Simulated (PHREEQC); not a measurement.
2.5 mol of Quartz (SiO2) reacts with 1 kg of water at 60 °C by the database's rate law, with 21 m² per mol, salt factor 1. O2 is buffered at 0.21 atm. CO2 is held at log p = -3.4 (atm). Precipitation was switched off in this run.

Base run: PHREEQC, ion-association model, phreeqc.dat. Each further column changes one thing. The table gives dissolved Si (mol/kgw).

```
time (s)      base  surface area ten times larger  temperature from 60 to 75 °C
--------  --------  -----------------------------  ----------------------------
100000     4.79e-6                        4.47e-5                       1.92e-5
251000     1.19e-5                        1.00e-4                       4.66e-5
631000     2.90e-5                       0.000192                      0.000108
1580000    6.75e-5                       0.000278                      0.000223
6310000   0.000192                       0.000303                      0.000419
1.58e7    0.000278                       0.000303                      0.000447
3.98e7    0.000302                       0.000303                      0.000447
1.00e8    0.000303                       0.000303                      0.000447
```

Constants without temperature data keep their 25 °C values here.
